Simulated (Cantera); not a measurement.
Feed: 1 mol CHF3, 0.52 mol HCl, at 2525 K and 0.00133 bar.

Method: chemical equilibrium by Gibbs-energy minimisation in Cantera with the NASA 1993 tables (ideal gas, pure condensed phases). Candidate condensed phases: C, C6H6, C7H8, C8H18; 118 gas species. Rates play no part.

Base state: HF 0.437, F 0.379, Cl 0.150, CF2 0.0183, CF 0.0134, H 0.00151, C3 0.000548, HCl 0.000544 (mole fractions); condensed: C(graphite).

Question: What changes in the equilibrium state with this change: pressure from 0.00133 bar to 1.20e-5 bar?

Answer: 
```tsv
species	before	after
F	0.379	0.422
HF	0.437	0.264
Cl	0.150	0.121
H	0.00151	0.0911
C3	0.000548	0.0609
C	0.000175	0.0195
CF2	0.0183	0.000205
CF	0.0134	0.0149
CF3	2.18e-5	2.44e-9
C5	1.82e-6	0.000202
C2	5.07e-5	0.00564
C(graphite), mol	0.883	0.0167
```
